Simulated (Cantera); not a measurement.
Charge: 1 mol SiC, 0.19 mol CO2, 20 mol N2, held at 7.10 bar.

These are equilibrium values from Cantera (NASA tables, ideal gas, pure condensed phases), not measurements of a reactor. Candidate condensed phases: C, Si, SiC, SiO2, Si2N2O, Si3N4; 34 gas species. N2 is the only nitrogen source here; it is nearly inert below about 1500 K, so the nitride shown seldom forms there in practice. Mutual solubility and eutectic melting of coexisting phases are not modelled. Kinetics and transport are ignored.

Which condensed phases are stable at each of these points (T (°C)): 800, 900, 1000, 1100, 1200, 1300, 1400, 1500, 1600, 1700, 1800?


```csv
T (°C),condensed phases,Si condensed (%)
800,C(graphite) + Si2N2O(s) + Si3N4(s),100.0
900,C(graphite) + Si2N2O(s) + Si3N4(s),100.0
1000,C(graphite) + Si2N2O(s) + Si3N4(s),100.0
1100,C(graphite) + Si2N2O(s) + Si3N4(s),100.0
1200,C(graphite) + Si2N2O(s) + Si3N4(s),100.0
1300,C(graphite) + Si2N2O(s) + Si3N4(s),100.0
1400,C(graphite) + Si2N2O(s) + Si3N4(s),100.0
1500,C(graphite) + Si2N2O(s) + Si3N4(s),100.0
1600,C(graphite) + Si2N2O(s) + Si3N4(s),100.0
1700,SiC(s) + Si2N2O(s),99.7
1800,SiC(s) + Si2N2O(s),98.5
```

From 800 °C to 1600 °C the condensed part is C(graphite) + Si2N2O(s) + Si3N4(s). From 1700 °C to 1800 °C the condensed part is SiC(s) + Si2N2O(s).
